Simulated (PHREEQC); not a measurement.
PHREEQC input (ion-association model, phreeqc.dat):

```
SOLUTION 1
  temp 25
  units mmol/kgw
  pH 7 charge
  Li 10
  C(4) 46
  K 92
END
```

Output:

```
Initial solution 1.

-----------------------------Solution composition------------------------------

	Elements           Molality       Moles

	C(4)              4.600e-02   4.600e-02
	K                 9.200e-02   9.200e-02
	Li                1.000e-02   1.000e-02

----------------------------Description of solution----------------------------

                                       pH  =  11.884      Charge balance
                                       pe  =   4.000
    Specific Conductance (µS/cm,  25°C)  = 11778
                        Density (g/cm³)  =   1.00299
                               Volume (L)  =   1.00361
                        Activity of water  =   0.997
                 Ionic strength (mol/kgw)  =   1.474e-01
                       Mass of water (kg)  =   1.000e+00
                 Total alkalinity (eq/kg)  =   1.020e-01
                       Total CO2 (mol/kg)  =   4.600e-02
                       Temperature (°C)  =  25.00
                  Electrical balance (eq)  =  -4.267e-16
 Percent error, 100*(Cat-|An|)/(Cat+|An|)  =  -0.00
                               Iterations  =   9
                                  Total H  = 1.110236e+02
                                  Total O  = 5.565478e+01

----------------------------Distribution of species----------------------------

                                               Log       Log       Log    mole V
   Species          Molality    Activity  Molality  Activity     Gamma  cm³/mol

   OH-             1.057e-02   7.728e-03    -1.976    -2.112    -0.136     -3.62
   H+              1.613e-12   1.306e-12   -11.792   -11.884    -0.092      0.00
   H2O             5.551e+01   9.973e-01     1.744    -0.001     0.000     18.07
C(4)          4.600e-02
   CO3-2           4.543e-02   1.554e-02    -1.343    -1.809    -0.466     -3.87
   HCO3-           5.660e-04   4.328e-04    -3.247    -3.364    -0.116     25.35
   CO2             1.232e-09   1.275e-09    -8.909    -8.895     0.015     34.43
   (CO2)2          2.882e-20   2.982e-20   -19.540   -19.526     0.015     68.87
H(0)          2.335e-35
   H2              1.168e-35   1.208e-35   -34.933   -34.918     0.015     28.61
K             9.200e-02
   K+              9.200e-02   6.763e-02    -1.036    -1.170    -0.134      9.29
Li            1.000e-02
   Li+             1.000e-02   7.736e-03    -2.000    -2.111    -0.111     -1.08
O(0)          5.493e-23
   O2              2.747e-23   2.842e-23   -22.561   -22.546     0.015     30.40

------------------------------Saturation indices-------------------------------

  Phase               SI** log IAP   log K(298 K,   1 atm)

  CO2(g)           -7.43     -8.89   -1.47  CO2
  H2(g)           -31.82    -34.92   -3.10  H2
  H2O(g)           -1.50     -0.00    1.50  H2O
  O2(g)           -19.65    -22.55   -2.89  O2

**For a gas, SI = log10(fugacity). Fugacity = pressure * phi / 1 atm.
  For ideal gases, phi = 1.
```

This is a speciation only: nothing precipitates in the calculation. Species that the database lacks are ignored. Rows of some solids may be left out of the saturation table. The pe isn't typed and stays at its default of 4, so the indices of metals, sulfur and redox gases mean little.
